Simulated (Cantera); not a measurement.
Cantera run, input and output.

```python
import numpy as np
import cantera as ct

gas = ct.Solution("gri30.yaml")
gas.TPX = 1025, 1800000, {'CH4': 1, 'C2H6': 0.26, 'O2': 1.16, 'N2': 4.38}
reactor = ct.IdealGasReactor(gas, energy="on", clone=False)
net = ct.ReactorNet([reactor])
net.rtol, net.atol = 1e-08, 1e-16
show = ['CH4', 'C2H6', 'O2', 'H2O2', 'OH', 'CH2CO', 'N2O']
times = np.geomspace(8e-06, 0.4, 11)

steps = ct.SolutionArray(gas, extra=["t"])
rows = []
print(f"{'t/s':>10s}{'T/K':>9s}{'P/Pa':>11s}" + "".join(f"{s:>11s}" for s in show))
for t in times:
    while net.time < t:
        t_next = net.step()
        steps.append(gas.state, t=t_next)
    rows.append([np.interp(t, steps.t, y) for y in (steps.T, steps.P, *steps(*show).X.T)])
    print(f"{t:10.3e}{rows[-1][0]:9.1f}{rows[-1][1]:11.4g}" + "".join(f"{x:11.3e}" for x in rows[-1][2:]))
rate = np.gradient(steps.T, steps.t)
print("integrator steps:", len(steps.t))
if steps.T.max() > steps.T[0] + 200:
    print(f"time of steepest temperature rise: {steps.t[rate.argmax()]:.4e} s")
gas.TPX = 1025, 1800000, {'CH4': 1, 'C2H6': 0.26, 'O2': 1.16, 'N2': 4.38}
gas.equilibrate("UV")
print(f"equilibrium (UV): T = {gas.T:.1f} K  " + "  ".join(f"{s} {gas[s].X[0]:.3e}" for s in show))
```

It prints:

```
       t/s      T/K       P/Pa        CH4       C2H6         O2       H2O2         OH      CH2CO        N2O
 8.000e-06   1025.0    1.8e+06  1.471e-01  3.824e-02  1.706e-01  4.132e-11  2.320e-13  6.739e-19  8.818e-17
 2.360e-05   1025.0    1.8e+06  1.471e-01  3.824e-02  1.706e-01  4.479e-10  5.200e-13  3.970e-17  9.182e-16
 6.964e-05   1025.0    1.8e+06  1.471e-01  3.824e-02  1.706e-01  4.993e-09  1.064e-12  1.238e-15  1.023e-14
 2.055e-04   1025.0    1.8e+06  1.471e-01  3.824e-02  1.706e-01  4.912e-08  3.830e-12  2.800e-14  1.066e-13
 6.063e-04   1025.0    1.8e+06  1.471e-01  3.823e-02  1.706e-01  4.612e-07  2.897e-11  1.264e-12  1.161e-12
 1.789e-03   1025.1    1.8e+06  1.470e-01  3.821e-02  1.706e-01  7.908e-06  6.148e-10  4.378e-10  2.013e-11
 5.278e-03   1038.5  1.825e+06  1.457e-01  3.652e-02  1.683e-01  2.626e-04  2.922e-08  1.440e-06  4.440e-10
 1.557e-02   2162.6  4.848e+06  2.213e-06  5.340e-13  1.961e-09  7.670e-11  1.438e-05  1.121e-09  2.504e-10
 4.595e-02   2162.6  4.848e+06  1.076e-06  9.948e-14  1.961e-09  7.670e-11  1.438e-05  5.508e-10  2.514e-10
 1.356e-01   2162.6  4.848e+06  1.076e-06  9.947e-14  1.961e-09  7.671e-11  1.438e-05  5.508e-10  2.542e-10
 4.000e-01   2162.6  4.848e+06  1.076e-06  9.944e-14  1.962e-09  7.672e-11  1.439e-05  5.508e-10  2.618e-10
integrator steps: 3022
time of steepest temperature rise: 6.5104e-03 s
equilibrium (UV): T = 2162.6 K  CH4 1.170e-06  C2H6 1.149e-13  O2 1.963e-09  H2O2 7.675e-11  OH 1.439e-05  CH2CO 5.989e-10  N2O 2.791e-10
```

Detailed kinetics in Cantera: GRI-Mech 3.0 (53 species, 325 reactions). The pressure lies above the range GRI-Mech 3.0 was tuned for (to about 10 atm).
